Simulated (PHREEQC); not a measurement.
PHREEQC input (ion-association model, wateq4f.dat):

```
SOLUTION_SPECIES
  PO4-3 + 3H+ = H3PO4  # constants of phreeqc.dat
    -log_k 21.721
    -delta_h -10.1 kJ
SOLUTION 1
  temp 20
  units mmol/kgw
  pH 7 charge
  P 17
  K 17
  Si 0.05
END
```

Output (species under 1e-12 mol/kgw left out):

```
Initial solution 1.

-----------------------------Solution composition------------------------------

	Elements           Molality       Moles

	K                 1.700e-02   1.700e-02
	P                 1.700e-02   1.700e-02
	Si                5.000e-05   5.000e-05

----------------------------Description of solution----------------------------

                                       pH  =   4.661      Charge balance
                                       pe  =   4.000
                        Activity of water  =   0.999
                 Ionic strength (mol/kgw)  =   1.709e-02
                       Mass of water (kg)  =   1.000e+00
                 Total alkalinity (eq/kg)  =  -1.181e-11
                       Temperature (°C)  =  20.00
                  Electrical balance (eq)  =   3.128e-11
 Percent error, 100*(Cat-|An|)/(Cat+|An|)  =   0.00
                               Iterations  =   9
                                  Total H  = 1.110466e+02
                                  Total O  = 5.557442e+01

----------------------------Distribution of species----------------------------

                                               Log       Log       Log    mole V
   Species          Molality    Activity  Molality  Activity     Gamma  cm³/mol

   H+              2.439e-05   2.185e-05    -4.613    -4.661    -0.048      0.00
   OH-             3.545e-10   3.105e-10    -9.450    -9.508    -0.057     (0)
   H2O             5.551e+01   9.994e-01     1.744    -0.000     0.000     18.05
K             1.700e-02
   K+              1.700e-02   1.490e-02    -1.770    -1.827    -0.057     (0)
   KHPO4-          1.355e-06   1.197e-06    -5.868    -5.922    -0.054     (0)
P             1.700e-02
   H2PO4-          1.689e-02   1.492e-02    -1.772    -1.826    -0.054     (0)
   HPO4-2          6.804e-05   4.121e-05    -4.167    -4.385    -0.218     (0)
   H3PO4           4.501e-05   4.518e-05    -4.347    -4.345     0.002     (0)
   KHPO4-          1.355e-06   1.197e-06    -5.868    -5.922    -0.054     (0)
   PO4-3           2.374e-12   7.679e-13   -11.625   -12.115    -0.490     (0)
Si            5.000e-05
   H4SiO4          5.000e-05   5.020e-05    -4.301    -4.299     0.002     (0)
   H3SiO4-         3.223e-10   2.830e-10    -9.492    -9.548    -0.056     (0)

------------------------------Saturation indices-------------------------------

  Phase               SI** log IAP   log K(293 K,   1 atm)

  Chalcedony       -0.69     -4.30   -3.61  SiO2
  Cristobalite     -0.64     -4.30   -3.66  SiO2
  H2(g)           -17.32    -20.45   -3.13  H2
  H2O(g)           -1.64     -0.00    1.64  H2O
  O2(g)           -50.27    -53.12   -2.85  O2
  Quartz           -0.24     -4.30   -4.06  SiO2
  Silicagel        -1.23     -4.30   -3.07  SiO2
  SiO2(a)          -1.55     -4.30   -2.75  SiO2

**For a gas, SI = log10(fugacity). Fugacity = pressure * phi / 1 atm.
  For ideal gases, phi = 1.
```

This is a speciation only: nothing precipitates in the calculation. H3PO4, which wateq4f.dat lacks, is added to it with the constant of phreeqc.dat. Rows of some solids may be left out of the saturation table. The pe isn't typed and stays at its default of 4, so the indices of metals, sulfur and redox gases mean little.
